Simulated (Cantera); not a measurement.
A Cantera script and its output.

```python
import numpy as np
import cantera as ct

gas = ct.Solution("gri30.yaml")
gas.TPX = 1500, 84000, {'C2H4': 0.0076, 'O2': 0.0053, 'N2': 1}
reactor = ct.IdealGasConstPressureReactor(gas, energy="off", clone=False)
net = ct.ReactorNet([reactor])
net.rtol, net.atol = 1e-08, 1e-18
show = ['C2H4', 'O2', 'C2H', 'HCN', 'HCO', 'H2O2']
times = np.geomspace(3e-06, 10, 13)

steps = ct.SolutionArray(gas, extra=["t"])
rows = []
print(f"{'t/s':>10s}{'T/K':>9s}{'P/Pa':>11s}" + "".join(f"{s:>11s}" for s in show))
for t in times:
    while net.time < t:
        t_next = net.step()
        steps.append(gas.state, t=t_next)
    rows.append([np.interp(t, steps.t, y) for y in (steps.T, steps.P, *steps(*show).X.T)])
    print(f"{t:10.3e}{rows[-1][0]:9.1f}{rows[-1][1]:11.4g}" + "".join(f"{x:11.3e}" for x in rows[-1][2:]))
rate = np.gradient(steps.T, steps.t)
print("integrator steps:", len(steps.t))
if steps.T.max() > steps.T[0] + 200:
    print(f"time of steepest temperature rise: {steps.t[rate.argmax()]:.4e} s")
gas.TPX = 1500, 84000, {'C2H4': 0.0076, 'O2': 0.0053, 'N2': 1}
gas.equilibrate("TP")
print(f"equilibrium (TP): T = {gas.T:.1f} K  " + "  ".join(f"{s} {gas[s].X[0]:.3e}" for s in show))
```

Result:

```
       t/s      T/K       P/Pa       C2H4         O2        C2H        HCN        HCO       H2O2
 3.000e-06   1500.0    8.4e+04  7.503e-03  5.232e-03  2.723e-17  5.396e-19  4.837e-12  3.312e-20
 1.049e-05   1500.0    8.4e+04  7.502e-03  5.232e-03  1.150e-15  1.008e-17  2.045e-11  4.653e-18
 3.667e-05   1500.0    8.4e+04  7.501e-03  5.232e-03  4.043e-14  1.990e-16  1.189e-10  7.218e-16
 1.282e-04   1500.0    8.4e+04  7.492e-03  5.232e-03  6.030e-12  2.072e-14  4.060e-09  1.252e-12
 4.481e-04   1500.0    8.4e+04  3.348e-03  3.271e-03  5.088e-07  2.260e-06  1.648e-06  9.450e-09
 1.567e-03   1500.0    8.4e+04  2.713e-04  7.374e-04  1.262e-07  1.111e-05  3.549e-08  4.319e-10
 5.477e-03   1500.0    8.4e+04  4.923e-05  2.363e-04  3.229e-08  1.313e-05  1.726e-09  9.682e-11
 1.915e-02   1500.0    8.4e+04  1.789e-05  7.762e-05  1.080e-08  1.345e-05  2.054e-10  2.373e-11
 6.694e-02   1500.0    8.4e+04  9.191e-06  2.022e-05  4.103e-09  1.351e-05  4.385e-11  4.141e-12
 2.340e-01   1500.0    8.4e+04  7.227e-06  2.694e-06  2.141e-09  1.352e-05  1.834e-11  3.895e-13
 8.182e-01   1500.0    8.4e+04  7.104e-06  1.736e-08  1.851e-09  1.353e-05  1.549e-11  2.968e-15
 2.860e+00   1500.0    8.4e+04  7.243e-06  1.092e-13  1.768e-09  1.352e-05  1.545e-11  5.007e-16
 1.000e+01   1500.0    8.4e+04  7.332e-06  7.979e-14  1.621e-09  1.338e-05  1.627e-11  3.612e-16
integrator steps: 1806
equilibrium (TP): T = 1500.0 K  C2H4 2.331e-07  O2 1.352e-24  C2H 2.546e-11  HCN 4.318e-03  HCO 3.032e-11  H2O2 1.557e-27
```

Model: GRI-Mech 3.0 (53 species, 325 reactions), integrated in Cantera. GRI-Mech 3.0 was tuned for natural gas; its chemistry of ethylene as a main component is partial and can be far from experiment. GRI-Mech 3.0 stops at C3 and has no aromatics, soot or wall deposition, so with more carbon than oxygen in the feed, carbon stays in small species such as C2H2 where larger ones or solid carbon would form.
